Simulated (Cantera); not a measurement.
A perfectly stirred reactor is fed with C2H4 : O2 : N2 = 1 : 5.17 : 19.4 (molar parts), equivalence ratio 0.58, at 3.30 bar; it is adiabatic with a 625 K inlet, and is followed from long to short residence time, starting on the burning branch (τ in s: 0.13, 0.066, 0.033, 0.016, 0.008, 0.004, 0.002, 0.00097, 0.00048, 0.00024, 0.00012, 5.8e-05).

Cantera simulation using GRI-Mech 3.0 (53 species, 325 reactions); the numbers are that mechanism's predictions, not measurements. GRI-Mech 3.0 was tuned for natural gas; its chemistry of ethylene as a main component is partial and can be far from experiment.

One state of this run: T (K) = 1943; x C2H4 = 5.29e-5; x O2 = 0.0864; x HCO = 9.32e-7; x NO = 3.52e-5; x CH2CO = 3.83e-5; x O = 0.00205; x NO2 = 8.07e-8. x: mole fraction; the columns are a selection and need not sum to one.

Which value of τ (s) does it belong to?
A. 0.00048
B. 0.00024
C. 0.00097
D. 0.00012

A, 0.00048
